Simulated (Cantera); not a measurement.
An isothermal, constant-pressure homogeneous reactor starts with C2H4 : O2 : N2 = 0.0076 : 0.0053 : 1 (molar parts), at 1525 K and 0.840 bar. Integrator tolerance rtol = 1e-08.

Detailed kinetics in Cantera: GRI-Mech 3.0 (53 species, 325 reactions). GRI-Mech 3.0 was tuned for natural gas; its chemistry of ethylene as a main component is partial and can be far from experiment. GRI-Mech 3.0 stops at C3 and has no aromatics, soot or wall deposition, so with more carbon than oxygen in the feed, carbon stays in small species such as C2H2 where larger ones or solid carbon would form.

What does this change do: temperature 1525 to 1025 K?


```csv
quantity,before,after
x(C2H4) at 10.0 s,5.88e-6 (gas-phase equilibrium 1.75e-7),0.00280 (gas-phase equilibrium 2.93e-5)
x(O2) at 10.0 s,<1e-12 (gas-phase equilibrium <1e-12),9.06e-7 (gas-phase equilibrium <1e-12)
x(C2H) at 10.0 s,2.41e-9 (gas-phase equilibrium 3.83e-11),<1e-12 (gas-phase equilibrium <1e-12)
x(HCN) at 10.0 s,1.78e-5 (gas-phase equilibrium 0.00433),8.63e-10 (gas-phase equilibrium 0.00105)
x(HCO) at 10.0 s,2.12e-11 (gas-phase equilibrium 3.69e-11),1.38e-12 (gas-phase equilibrium <1e-12)
x(H2O2) at 10.0 s,<1e-12 (gas-phase equilibrium <1e-12),3.60e-12 (gas-phase equilibrium <1e-12)
```

What does this change do: C2H4 0.0076 to 0.03 parts?


| quantity | before | after |
|---|---|---|
| x(C2H4) at 10.0 s | 5.88e-6 (gas-phase equilibrium 1.75e-7) | 0.000127 (gas-phase equilibrium 3.20e-5) |
| x(O2) at 10.0 s | <1e-12 (gas-phase equilibrium <1e-12) | <1e-12 (gas-phase equilibrium <1e-12) |
| x(C2H) at 10.0 s | 2.41e-9 (gas-phase equilibrium 3.83e-11) | 7.80e-9 (gas-phase equilibrium 1.67e-9) |
| x(HCN) at 10.0 s | 1.78e-5 (gas-phase equilibrium 0.00433) | 3.55e-6 (gas-phase equilibrium 0.0352) |
| x(HCO) at 10.0 s | 2.12e-11 (gas-phase equilibrium 3.69e-11) | 4.69e-11 (gas-phase equilibrium 5.70e-11) |
| x(H2O2) at 10.0 s | <1e-12 (gas-phase equilibrium <1e-12) | <1e-12 (gas-phase equilibrium <1e-12) |
